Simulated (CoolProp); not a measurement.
A single-stage vapour-compression cycle with CHF3 (R23): evaporating at 199.15 K (dew point), condensing at 262.15 K (bubble point), superheat 2 K, subcooling 8 K, compressor efficiency 0.8, no pressure losses. Each further row changes one setting.

Values from CoolProp's reference Helmholtz-energy equation of state, Penoncello 2003.

| case | cooling COP | pressure ratio | discharge temperature (K) | refrigerating effect (kJ/kg) | volumetric capacity (kJ/m³) |
|---|---|---|---|---|---|
| as stated | 1.86 | 11.6 | 337.9 | 160 | 1110 |
| evaporating temperature 204.15 K | 2.13 | 8.99 | 329.0 | 162 | (withheld) |
| condensing temperature 257.15 K | 2.10 | (withheld) | (withheld) | 167 | 1170 |
| subcooling 13 K | 1.95 | 11.6 | 337.9 | 167 | 1170 |
| superheat 12 K | 1.83 | 11.6 | 351.5 | 167 | 1100 |
| compressor efficiency 0.7 | 1.63 | 11.6 | 351.7 | 160 | 1110 |

Task: Some entries are withheld; supply them.

Result: 
- evaporating temperature 204.15 K, volumetric capacity (kJ/m³): 1440
- condensing temperature 257.15 K, pressure ratio: 10.0
- condensing temperature 257.15 K, discharge temperature (K): 328.5
